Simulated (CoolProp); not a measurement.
The fluid at 293.15 K and 1.12 MPa (stagnation) flows isentropically through a choked orifice. The same conditions are run with several fluids, on thermodynamics alone (safety and materials aside).

Computed with CoolProp (reference Helmholtz-energy equation of state of each fluid (nitrous oxide: Lemmon 2006; dry air: Lemmon 2000; CF4 (R14): Platzer 1990; CHF3 (R23): Penoncello 2003; R13: Platzer 1990)). The equations of Platzer and Polt are older, rougher fits. Blends and air are pseudo-pure fits.

Q: Rank nitrous oxide, dry air, CF4 (R14), CHF3 (R23), R13 by throat to inlet pressure ratio, highest first.

A: R13 (0.583), CF4 (R14) (0.573), CHF3 (R23) (0.567), nitrous oxide (0.549), dry air (0.527)

| fluid | mass flux (kg/(m² s)) | throat temperature (K) |
|---|---|---|
| nitrous oxide | 3260 | 255.2 |
| dry air | 2660 | 243.7 |
| CF4 (R14) | 4400 | 269.6 |
| CHF3 (R23) | 4060 | 264.3 |
| R13 | 4890 | 270.8 |
